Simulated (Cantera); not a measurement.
Cantera with NASA thermochemical tables; ideal gases at 1 bar, condensed phases pure. Values are per mole of reaction as written; species without (g) are pure solids or liquids, kept so even where they would boil at 1 bar.

Q: Between 400 and 900 K, where is each reaction favourable under standard conditions?
- 3 Mg(g) + 2 NF3(g) ⇌ N2(g) + 3 MgF2

A: 
- 3 Mg(g) + 2 NF3(g) ⇌ N2(g) + 3 MgF2: ΔG° is -3310 kJ at 400 K and -3026 kJ at 900 K; it stays negative (K > 1). ΔH° is -3521 kJ and ΔS° -551 J/K at 900 K.
